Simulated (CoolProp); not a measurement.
The fluid at 306.69 K and 0.225 MPa flows at 11 m/s in a round tube of 25 mm bore and 1.5 µm roughness, fully developed (64/Re and Nu = 3.66 if laminar; Colebrook and Gnielinski if turbulent). The same conditions are run with several fluids, on thermodynamics alone (safety and materials aside).

Computed with CoolProp (reference Helmholtz-energy equation of state of each fluid (oxygen: Schmidt 1985; ammonia: Gao 2020; C3F8 (R218): Lemmon 2006; CHF3 (R23): Penoncello 2003; c-C4F8 (RC318): Platzer 1990)). The equations of Platzer and Polt are older, rougher fits.

Rank oxygen, ammonia, C3F8 (R218), CHF3 (R23), c-C4F8 (RC318) by Reynolds number, highest first.

c-C4F8 (RC318) (450000), C3F8 (R218) (377000), CHF3 (R23) (113000), ammonia (40700), oxygen (36900)

```csv
fluid,Darcy friction factor,pressure drop (Pa/m),heat-transfer coefficient (W/(m² K)),mass flow (kg/h)
oxygen,0.0226,154,90.9,55.0
ammonia,0.0221,82.0,107,29.8
C3F8 (R218),0.0145,611,308,337
CHF3 (R23),0.0179,272,125,122
c-C4F8 (RC318),0.0142,646,331,366
```

Above 300 K oxygen's equation is extrapolated.

Transport values come from each fluid's own correlations; those of C3F8 (R218), c-C4F8 (RC318) are estimates that may be off by 10 % or more.
